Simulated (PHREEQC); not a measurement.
Part of a PHREEQC output (ion-association model, phreeqc.dat) (species under 1e-09 mol/kgw left out):

```
Initial solution 1.

-----------------------------Solution composition------------------------------

	Elements           Molality       Moles

	Cl                4.100e-02   4.100e-02
	S(6)              2.100e-04   2.100e-04
	Zn                2.100e-04   2.100e-04

----------------------------Description of solution----------------------------

                                       pH  =   1.459      Charge balance
                                       pe  =   4.000
    Specific Conductance (µS/cm,  65°C)  = 31190
                        Density (g/cm³)  =   0.98132
                               Volume (L)  =   1.02059
                        Activity of water  =   0.999
                 Ionic strength (mol/kgw)  =   4.140e-02
                       Mass of water (kg)  =   1.000e+00
                 Total alkalinity (eq/kg)  =  -4.100e-02
                       Temperature (°C)  =  65.00
                  Electrical balance (eq)  =  -3.728e-13
 Percent error, 100*(Cat-|An|)/(Cat+|An|)  =  -0.00
                               Iterations  =   9
                                  Total H  = 1.110534e+02
                                  Total O  = 5.550706e+01

----------------------------Distribution of species----------------------------

                                               Log       Log       Log    mole V
   Species          Molality    Activity  Molality  Activity     Gamma  cm³/mol

   H+              4.082e-02   3.478e-02    -1.389    -1.459    -0.070      0.00
   H2O             5.551e+01   9.986e-01     1.744    -0.001     0.000     18.37
Cl            4.100e-02
   Cl-             4.096e-02   3.334e-02    -1.388    -1.477    -0.089     18.15
   ZnCl+           4.042e-05   3.299e-05    -4.393    -4.482    -0.088     10.95
   ZnCl2           1.315e-06   1.327e-06    -5.881    -5.877     0.004     52.30
   ZnCl3-          7.518e-08   6.136e-08    -7.124    -7.212    -0.088     18.70
   ZnCl4-2         2.932e-09   1.356e-09    -8.533    -8.868    -0.335    148.35
S(6)          2.100e-04
   HSO4-           1.754e-04   1.437e-04    -3.756    -3.842    -0.086     41.62
   SO4-2           3.424e-05   1.577e-05    -4.466    -4.802    -0.337     16.79
   ZnSO4           3.729e-07   3.765e-07    -6.428    -6.424     0.004     17.64
Zn            2.100e-04
   Zn+2            1.678e-04   7.761e-05    -3.775    -4.110    -0.335    -27.09
   ZnCl+           4.042e-05   3.299e-05    -4.393    -4.482    -0.088     10.95
   ZnCl2           1.315e-06   1.327e-06    -5.881    -5.877     0.004     52.30
   ZnSO4           3.729e-07   3.765e-07    -6.428    -6.424     0.004     17.64
   ZnCl3-          7.518e-08   6.136e-08    -7.124    -7.212    -0.088     18.70
   ZnCl4-2         2.932e-09   1.356e-09    -8.533    -8.868    -0.335    148.35

------------------------------Saturation indices-------------------------------

  Phase               SI** log IAP   log K(338 K,   1 atm)

  H2(g)           -11.08    -14.22   -3.14  H2
  H2O(g)           -0.61     -0.00    0.61  H2O
  O2(g)           -49.48    -52.56   -3.08  O2
  Zn(OH)2(e)      -12.69     -1.19   11.50  Zn(OH)2

**For a gas, SI = log10(fugacity). Fugacity = pressure * phi / 1 atm.
  For ideal gases, phi = 1.
```

What share of the S does its main species hold, and what mean charge does dissolved S carry?

HSO4- holds 84 % of the S; over all its species the charge per S is -1.16.

This is a speciation only: nothing precipitates in the calculation. At this temperature some constants are extrapolated from 25 °C, and those without enthalpy data are left unchanged. Rows of some solids may be left out of the saturation table. The pe isn't typed and stays at its default of 4, so the indices of metals, sulfur and redox gases mean little. Solids whose constants lack an enthalpy keep their 25 °C log K in the table.
